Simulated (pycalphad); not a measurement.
An equivalent pycalphad script:

```python
from pycalphad import Database, equilibrium, calculate, variables as v
import numpy as np
db = Database('COST507.tdb')
comps = ['SI', 'ZR', 'VA']
phases = ['BCC_A2', 'DIAMOND_A4', 'HCP_A3', 'LIQUID', 'OMEGA', 'SI2ZR', 'SI2ZR3', 'SI3ZR5', 'SI4ZR5', 'SIZR', 'SIZR2', 'SIZR3']
from pycalphad.mapping import BinaryStrategy
m = BinaryStrategy(db, comps, phases, {v.X('ZR'): (0, 1, 0.02), v.T: (500, 2800, 10), v.P: 101325, v.N: 1})
m.do_map()
```

Computed with pycalphad from the COST 507 light-alloy database (1999), at 1 atm. These are 1990s assessments: newer ones move some temperatures and phases. Diffusion is slow at the low end, where real alloys seldom reach equilibrium.

Three-phase equilibria found:

```csv
type,reaction on cooling,T (K),Zr in phase 1 (wt.%),Zr in phase 2 (wt.%),Zr in phase 3 (wt.%)
peritectic,SI4ZR5 + LIQUID → SI2ZR3,2491.5,80.2,83.0,84.6
peritectic,LIQUID + SI4ZR5 → SIZR,2477.0,73.7,76.5,80.2
peritectic,SI2ZR3 + LIQUID → SI3ZR5,2455.4,83.0,84.4,87.2
peritectic,SI3ZR5 + LIQUID → SIZR2,2200.2,84.4,86.7,93.0
eutectoid,SI3ZR5 → SI2ZR3 + SIZR2,2025.2,83.0,84.4,86.7
peritectic,SIZR2 + LIQUID → SIZR3,1927.5,86.7,90.7,96.2
peritectic,LIQUID + SIZR → SI2ZR,1900.3,40.0,61.9,76.5
eutectic,LIQUID → SIZR3 + BCC_A2,1814.2,90.7,97.3,>99.99
eutectic,LIQUID → DIAMOND_A4 + SI2ZR,1634.6,none,20.5,61.9
```

Phases 1 to 3 are ordered by rising Zr content. The map covers 500 K to 2800 K; reactions that its mapper missed or could not classify are not listed.

Database names, with the compositions (at.%) that they take in these runs: SI4ZR5: Zr 56 Si 44; SIZR: Si 50 Zr 50; SI2ZR3: Zr 60 Si 40; SI3ZR5: Zr 62 Si 38; SIZR2: Zr 67 Si 33; SIZR3: Zr 75 Si 25; SI2ZR: Si 67 Zr 33. BCC_A2 is bcc; DIAMOND_A4 is diamond (Si). An entry "none" or "no" means that the model of the phase leaves that element out.
